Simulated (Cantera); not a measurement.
# Thermodynamics of aluminium nitride and oxide growth, feed Al + N2 + H2 + H2O

Charge: 1 mol Al, 0.77 mol N2, a varied amount of H2, 0.76 mol H2O, at 1.33 mbar.

Method: chemical equilibrium by Gibbs-energy minimisation in Cantera with the NASA 1993 tables (ideal gas, pure condensed phases). Candidate condensed phases: Al, AlN, Al2O3, H2O; 35 gas species. Mutual solubility and eutectic melting of coexisting phases are not modelled. Kinetics and transport are ignored.

Question: Map the stable condensed phases over T = 1350, 1400, 1450, 1500, 1550, 1600, 1650, 1700, 1750 K and n(H2) in mol = 36, 50, 70, 97, 130, 190, 260.

Answer: 
```
T in K \ n(H2) in mol
          36  50  70  97 130 190 260
   1750    A   A   A   A   A   A   A
   1700    B   B   A   A   A   A   A
   1650    B   B   B   B   B   A   A
   1600    B   B   B   B   B   B   B
   1550    B   B   B   B   B   B   B
   1500    B   B   B   B   B   B   B
   1450    B   B   B   B   B   B   B
   1400    B   B   B   B   B   B   B
   1350    B   B   B   B   B   B   B
```
A: Al2O3; B: AlN + Al2O3.
